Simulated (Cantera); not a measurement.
Cantera with NASA thermochemical tables; ideal gases at 1 bar, condensed phases pure. Values are per mole of reaction as written; species without (g) are pure solids or liquids, kept so even where they would boil at 1 bar.

Q: Between 525 and 1575 K, where is each reaction favourable under standard conditions?
- Li2O + NO(g) = 2 Li + NO2(g)

A: 
- Li2O + NO(g) = 2 Li + NO2(g): ΔG° is 514 kJ at 525 K and 450 kJ at 1575 K; it stays positive (K < 1). ΔH° is 538 kJ and ΔS° 56 J/K at 1575 K.
